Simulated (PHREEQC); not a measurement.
**Nickel, zinc or cadmium bath (model solution)**

Make-up at 84 °C: 0.09 mol/kgw CdSO4, 0.012 mol/kgw KCl and 0.315 mol/kgw FeSO4. Closed to the air; pH follows from the charge balance.

All values are PHREEQC results (ion-association model, wateq4f.dat), not measurements.

Question: Give the saturation index SI = log(IAP/K) of Melanterite (FeSO4:7H2O), CdOHCl (CdOHCl), before anything precipitates. Which could form?

Answer: Melanterite -1.61; CdOHCl -1.94. All of them are undersaturated. (pH 5.28.)

Constants without temperature data keep their 25 °C values here.

A positive SI says that a solid can form, not how fast.
